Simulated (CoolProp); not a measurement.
Acetone at 360 K and 0.022 MPa is throttled through a valve to 0.00574 MPa with no heat exchange. Each further row changes one setting.

Model: reference Helmholtz-energy equation of state, Lemmon 2006, in CoolProp. It is a short technical equation, of lower accuracy than the large ones.

```
case                         temperature change (K)  final density (kg/m³)
---------------------------  ----------------------  ---------------------
as stated                                      -0.8                  0.112
outlet pressure 0.00172 MPa                    -1.0                 0.0335
outlet pressure 0.00746 MPa                    -0.7                  0.145
```
